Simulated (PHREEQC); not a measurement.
0.1 mol of Quartz (SiO2) reacts with 1 kg of water at 60 °C by the database's rate law, with 11 m² per mol, salt factor 1. O2 is buffered at 0.21 atm. CO2 is held at log p = -2.5 (atm). Nothing may precipitate in this run.

Equilibrium calculation in PHREEQC: ion-association model, phreeqc.dat.

Problem. Predict dissolved Si (mol/kgw), SI of Quartz at time (s) = 1.75e8, 2.00e8, 2.75e8, 3.00e8.

Solution. 
```
time (s)  dissolved Si (mol/kgw)  SI of Quartz
--------  ----------------------  ------------
1.75e8                  0.000134         -0.35
2.00e8                  0.000148         -0.31
2.75e8                  0.000182         -0.22
3.00e8                  0.000192         -0.20
```

Complexes and solids missing from the database can't appear. Away from 25 °C the constants follow the database's enthalpies or fits; those with neither stay at their 25 °C values.
